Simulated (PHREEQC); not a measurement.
PHREEQC input (ion-association model, phreeqc.dat):

```
SOLUTION 1
  temp 25
  units mol/kgw
  pH 7 charge
  Na 0.0069
  S(6) 0.059
  Mn(2) 0.059
  C(4) 1 CO2(g) -2
END
```

Output (species under 1e-10 mol/kgw left out):

```
Initial solution 1.

-----------------------------Solution composition------------------------------

	Elements           Molality       Moles

	C(4)              6.259e-03   6.259e-03  Equilibrium with CO2(g)
	Mn(2)             5.900e-02   5.900e-02
	Na                6.900e-03   6.900e-03
	S(6)              5.900e-02   5.900e-02

----------------------------Description of solution----------------------------

                                       pH  =   7.090      Charge balance
                                       pe  =   4.000
    Specific Conductance (µS/cm,  25°C)  = 6282
                        Density (g/cm³)  =   1.00587
                               Volume (L)  =   1.00355
                        Activity of water  =   0.998
                 Ionic strength (mol/kgw)  =   1.404e-01
                       Mass of water (kg)  =   1.000e+00
                 Total alkalinity (eq/kg)  =   6.900e-03
                       Total CO2 (mol/kg)  =   6.259e-03
                       Temperature (°C)  =  25.00
                  Electrical balance (eq)  =   1.015e-12
 Percent error, 100*(Cat-|An|)/(Cat+|An|)  =   0.00
                               Iterations  =   9
                                  Total H  = 1.110174e+02
                                  Total O  = 5.576067e+01

----------------------------Distribution of species----------------------------

                                               Log       Log       Log    mole V
   Species          Molality    Activity  Molality  Activity     Gamma  cm³/mol

   OH-             1.692e-07   1.244e-07    -6.772    -6.905    -0.134     -3.63
   H+              1.001e-07   8.121e-08    -7.000    -7.090    -0.091      0.00
   H2O             5.551e+01   9.982e-01     1.744    -0.001     0.000     18.07
C(4)          6.259e-03
   MnHCO3+         2.536e-03   1.931e-03    -2.596    -2.714    -0.118     (0)
   HCO3-           2.423e-03   1.860e-03    -2.616    -2.730    -0.115     25.33
   MnCO3           9.623e-04   9.939e-04    -3.017    -3.003     0.014     (0)
   CO2             3.294e-04   3.403e-04    -3.482    -3.468     0.014     34.43
   NaHCO3          5.054e-06   5.220e-06    -5.296    -5.282     0.014      1.80
   CO3-2           3.092e-06   1.074e-06    -5.510    -5.969    -0.459     -3.91
   NaCO3-          1.308e-07   9.982e-08    -6.883    -7.001    -0.118     -0.05
   (CO2)2          2.057e-09   2.125e-09    -8.687    -8.673     0.014     68.87
Mn(2)         5.900e-02
   Mn+2            3.207e-02   1.165e-02    -1.494    -1.934    -0.440    -17.86
   MnSO4           2.343e-02   2.420e-02    -1.630    -1.616     0.014     22.54
   MnHCO3+         2.536e-03   1.931e-03    -2.596    -2.714    -0.118     (0)
   MnCO3           9.623e-04   9.939e-04    -3.017    -3.003     0.014     (0)
   MnOH+           4.833e-06   3.680e-06    -5.316    -5.434    -0.118     (0)
Na            6.900e-03
   Na+             6.514e-03   4.991e-03    -2.186    -2.302    -0.116     -1.02
   NaSO4-          3.806e-04   2.922e-04    -3.420    -3.534    -0.115     16.86
   NaHCO3          5.054e-06   5.220e-06    -5.296    -5.282     0.014      1.80
   NaCO3-          1.308e-07   9.982e-08    -6.883    -7.001    -0.118     -0.05
S(6)          5.900e-02
   SO4-2           3.519e-02   1.168e-02    -1.454    -1.932    -0.479     15.81
   MnSO4           2.343e-02   2.420e-02    -1.630    -1.616     0.014     22.54
   NaSO4-          3.806e-04   2.922e-04    -3.420    -3.534    -0.115     16.86
   HSO4-           1.209e-07   9.224e-08    -6.918    -7.035    -0.118     40.59

------------------------------Saturation indices-------------------------------

  Phase               SI** log IAP   log K(298 K,   1 atm)

  CO2(g)           -2.00     -3.47   -1.47  CO2	 Pressure   0.0 atm, phi 1.000
  H2(g)           -22.23    -25.33   -3.10  H2
  H2O(g)           -1.50     -0.00    1.50  H2O
  Hausmannite      -2.11     58.92   61.03  Mn3O4
  Manganite        -2.00     23.34   25.34  MnOOH
  O2(g)           -38.83    -41.72   -2.89  O2
  Pyrochroite      -2.95     12.25   15.20  Mn(OH)2
  Pyrolusite       -6.95     34.43   41.38  MnO2:H2O
  Rhodochrosite     3.23     -7.90  -11.13  MnCO3

**For a gas, SI = log10(fugacity). Fugacity = pressure * phi / 1 atm.
  For ideal gases, phi = 1.
```

No solid was allowed to form. The solution is supersaturated, for example in Rhodochrosite, so a real one may precipitate; this is no full list. Complexes and solids missing from the database can't appear. Rows of some solids may be left out of the saturation table. The pe isn't typed and stays at its default of 4, so the indices of metals, sulfur and redox gases mean little.
